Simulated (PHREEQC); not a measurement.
PHREEQC input (ion-association model, wateq4f.dat):

```
SOLUTION_SPECIES
  PO4-3 + 3H+ = H3PO4  # constants of phreeqc.dat
    -log_k 21.721
    -delta_h -10.1 kJ
SOLUTION 1
  temp 25
  units mol/kgw
  pH 7 charge
END
SELECTED_OUTPUT 1
  -reset false
  -pH true
  -pe true
  -ionic_strength true
  -water true
  -totals C P Pb C(-4) C(4)
  -molalities H+ CO3-2 PO4-3 Pb+2 HPO4-2 H2PO4- CO2 HCO3- O2 OH-
    Pb(CO3)2-2 PbOH+ Pb(OH)2 Pb(OH)3- Pb2OH+3 Pb3(OH)4+2 PbCO3 Pb(OH)4-2 PbHCO3+ H3PO4
  -equilibrium_phases Hxypyromorphite Litharge Cerrusite Hydrocerrusite
PRINT
  -reset false
USE solution 1
EQUILIBRIUM_PHASES 1
  Hxypyromorphite 0 0.5
  Litharge 0 0
  Cerrusite 0 0
  Hydrocerrusite 0 0
  O2(g) -0.68 10
  CO2(g) -5 10
END
# ... the last block is repeated for the other 10 points of log pCO2 (atm)
```

Selected output (columns that matter, 11 of 11 rows; log pCO2 (atm) added in front):

```
log pCO2 (atm)	pH	mu	C	P	Pb	m_H+	m_Pb+2	m_H2PO4-	m_CO2	m_OH-	m_PbHCO3+	Hxypyromorphite
-5	6.7223	1.8915e-06	1.143e-06	3.4577e-07	5.7628e-07	1.8983e-07	5.2075e-07	2.6013e-07	3.4046e-07	5.2907e-08	3.289e-10	0.5
-4.5	6.4713	2.9947e-06	2.5008e-06	5.3589e-07	8.9315e-07	3.3852e-07	8.4105e-07	4.5225e-07	1.0766e-06	2.9692e-08	9.4116e-10	0.5
-4	6.2132	4.9151e-06	5.8925e-06	8.6561e-07	1.4427e-06	6.1361e-07	1.3914e-06	7.8526e-07	3.4045e-06	1.6399e-08	2.7133e-09	0.5
-3.5	5.9528	8.2334e-06	1.5092e-05	1.4314e-06	2.3856e-06	1.1184e-06	2.3301e-06	1.3549e-06	1.0766e-05	9.0109e-09	7.8712e-09	0.5
-3	5.6918	1.3954e-05	4.156e-05	2.3989e-06	3.9981e-06	2.0421e-06	3.9265e-06	2.3262e-06	3.4045e-05	4.945e-09	2.2925e-08	0.5
-2.5	5.4307	2.3811e-05	0.00012073	4.054e-06	6.7567e-06	3.7303e-06	6.6371e-06	3.984e-06	0.00010766	2.7143e-09	6.6906e-08	0.5
-2	5.1698	4.0805e-05	0.00036323	6.894e-06	1.149e-05	6.8136e-06	1.1234e-05	6.8232e-06	0.00034045	1.4911e-09	1.9536e-07	0.5
-1.5	4.9093	7.0143e-05	0.0011164	1.1796e-05	1.966e-05	1.2443e-05	1.9013e-05	1.1714e-05	0.0010766	8.2023e-10	5.6992e-07	0.5
-1	4.6491	0.00012089	0.0034745	2.0341e-05	3.3902e-05	2.2717e-05	3.2142e-05	2.0217e-05	0.0034045	4.5192e-10	1.6586e-06	0.49999
-0.5	4.3894	0.00020889	0.01089	3.5477e-05	5.9129e-05	4.1461e-05	5.418e-05	3.5213e-05	0.010766	2.495e-10	4.8049e-06	0.49999
0	4.1305	0.00036208	0.034266	6.2927e-05	0.00010488	7.5627e-05	9.0853e-05	6.2208e-05	0.034043	1.3811e-10	1.3816e-05	0.49998
```

H3PO4, which wateq4f.dat lacks, is added to it with the constant of phreeqc.dat. The database has no phosphate complexes of Pb.
